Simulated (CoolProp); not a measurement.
A single-stage vapour-compression cycle with R1234yf: evaporating at 236.15 K (dew point), condensing at 262.15 K (bubble point), superheat 0 K, subcooling 5 K, compressor efficiency 0.75, no pressure losses. Each further row changes one setting.

The numbers come from the reference Helmholtz-energy equation of state, Lemmon 2022 in CoolProp.

```
case                              cooling COP  pressure ratio  discharge temperature (K)  refrigerating effect (kJ/kg)  volumetric capacity (kJ/m³)
--------------------------------  -----------  --------------  -------------------------  ----------------------------  ---------------------------
as stated                                6.35            2.98                      270.5                           159                          688
evaporating temperature 241.15 K         8.19             ___                      268.5                           162                          873
condensing temperature 257.15 K           ___             ___                      264.4                           165                          715
subcooling 10 K                           ___            2.98                      270.5                           165                          715
superheat 10 K                           6.36            2.98                        ___                           ___                          690
compressor efficiency 0.65               5.50            2.98                      274.9                           159                          688
```

Q: What belongs in the gaps?

A: 
- evaporating temperature 241.15 K, pressure ratio: 2.36
- condensing temperature 257.15 K, cooling COP: 8.04
- condensing temperature 257.15 K, pressure ratio: 2.46
- subcooling 10 K, cooling COP: 6.60
- superheat 10 K, discharge temperature (K): 280.8
- superheat 10 K, refrigerating effect (kJ/kg): 167
